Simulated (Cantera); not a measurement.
**Dilute partial oxidation**

An isothermal, constant-pressure homogeneous reactor starts with 1.35 % C2H4, 2.22 % O2, 96.4 % N2, at 950 K and 16.0 bar.

Computed with Cantera and GRI-Mech 3.0 (53 species, 325 reactions). GRI-Mech 3.0 was tuned for natural gas; its chemistry of ethylene as a main component is partial and can be far from experiment. The pressure lies above the range GRI-Mech 3.0 was tuned for (to about 10 atm). Below about 1000 K GRI-Mech 3.0 lacks low-temperature oxidation paths. The temperature is held fixed by assumption; the heat of reaction is taken as removed at once.

| t (s) | x C2H4 | x O2 | x NO2 | x NO | x OH | x CO2 |
|---|---|---|---|---|---|---|
| 0.000700 | 0.0135 | 0.0222 | <1e-12 | <1e-12 | <1e-12 | <1e-12 |
| 0.00283 | 0.0135 | 0.0222 | <1e-12 | <1e-12 | <1e-12 | <1e-12 |
| 0.0114 | 0.0135 | 0.0222 | <1e-12 | <1e-12 | <1e-12 | <1e-12 |
| 0.0463 | 0.0135 | 0.0222 | <1e-12 | <1e-12 | <1e-12 | <1e-12 |
| 0.187 | 0.0135 | 0.0222 | <1e-12 | <1e-12 | <1e-12 | <1e-12 |
| 0.756 | 0.0135 | 0.0222 | <1e-12 | <1e-12 | <1e-12 | <1e-12 |
| 3.06 | 0.00206 | 9.47e-7 | <1e-12 | 1.08e-12 | 3.24e-12 | 0.00355 |
| 12.4 | 0.00207 | 6.49e-9 | <1e-12 | <1e-12 | 1.71e-12 | 0.00357 |
| 50.0 | 0.00209 | <1e-12 | <1e-12 | <1e-12 | 1.37e-12 | 0.00361 |
x: mole fraction; the columns are a selection and need not sum to one.

Equilibrium at this temperature and pressure: C2H4 8.80e-10, O2 <1e-12, NO2 <1e-12, NO <1e-12, OH <1e-12, CO2 0.0106 (gas phase only).
